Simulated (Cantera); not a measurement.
Source: NASA polynomial tables (part measured, part estimated), evaluated in Cantera. Values are per mole of reaction as written; species without (g) are pure solids or liquids, kept so even where they would boil at 1 bar.

Task: Between 398 and 1198 K, where is each reaction favourable under standard conditions?
- 2 F2(g) + 2 K(g) + H2(g) → 2 KHF2

Result: 
- 2 F2(g) + 2 K(g) + H2(g) → 2 KHF2: ΔG° is -1783 kJ at 398 K and -1354 kJ at 1198 K; it stays negative (K > 1). ΔH° is -1952 kJ and ΔS° -499 J/K at 1198 K.
